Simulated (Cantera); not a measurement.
**Dilute partial oxidation**

An isothermal, constant-pressure homogeneous reactor starts with 0.318 % C₂H₄, 0.328 % O₂, 99.4 % N₂, at 1525 K and 1280 Torr.

Detailed kinetics in Cantera: GRI-Mech 3.0 (53 species, 325 reactions). GRI-Mech 3.0 was tuned for natural gas; its chemistry of ethylene as a main component is partial and can be far from experiment.

```json
[
 {"t (s)": "0.000100", "x C₂H₄": "0.00317", "x O₂": "0.00328", "x NO₂": "<1e-12", "x C₂H₆": "1.02e-11", "x CH₂": "1.41e-10"},
 {"t (s)": "0.000339", "x C₂H₄": "0.00135", "x O₂": "0.00233", "x NO₂": "1.29e-10", "x C₂H₆": "4.62e-6", "x CH₂": "6.21e-6"},
 {"t (s)": "0.00115", "x C₂H₄": "4.42e-5", "x O₂": "0.000378", "x NO₂": "1.27e-10", "x C₂H₆": "2.19e-6", "x CH₂": "1.08e-6"},
 {"t (s)": "0.00389", "x C₂H₄": "1.50e-5", "x O₂": "0.000151", "x NO₂": "1.12e-10", "x C₂H₆": "1.44e-6", "x CH₂": "1.38e-7"},
 {"t (s)": "0.0132", "x C₂H₄": "6.29e-6", "x O₂": "6.10e-5", "x NO₂": "6.26e-11", "x C₂H₆": "5.82e-7", "x CH₂": "2.74e-8"},
 {"t (s)": "0.0447", "x C₂H₄": "2.57e-6", "x O₂": "1.93e-5", "x NO₂": "2.37e-11", "x C₂H₆": "1.68e-7", "x CH₂": "5.10e-9"},
 {"t (s)": "0.152", "x C₂H₄": "1.54e-6", "x O₂": "3.52e-6", "x NO₂": "4.50e-12", "x C₂H₆": "5.66e-8", "x CH₂": "1.10e-9"},
 {"t (s)": "0.514", "x C₂H₄": "1.42e-6", "x O₂": "6.74e-8", "x NO₂": "<1e-12", "x C₂H₆": "3.92e-8", "x CH₂": "5.90e-10"},
 {"t (s)": "1.74", "x C₂H₄": "1.43e-6", "x O₂": "<1e-12", "x NO₂": "<1e-12", "x C₂H₆": "3.32e-8", "x CH₂": "5.16e-10"},
 {"t (s)": "5.90", "x C₂H₄": "1.41e-6", "x O₂": "<1e-12", "x NO₂": "<1e-12", "x C₂H₆": "2.55e-8", "x CH₂": "4.33e-10"},
 {"t (s)": "20.0", "x C₂H₄": "1.29e-6", "x O₂": "<1e-12", "x NO₂": "<1e-12", "x C₂H₆": "1.71e-8", "x CH₂": "3.21e-10"}
]
```
x: mole fraction; the columns are a selection and need not sum to one.

Equilibrium at this temperature and pressure: C₂H₄ <1e-12, O₂ <1e-12, NO₂ <1e-12, C₂H₆ <1e-12, CH₂ <1e-12 (gas phase only).
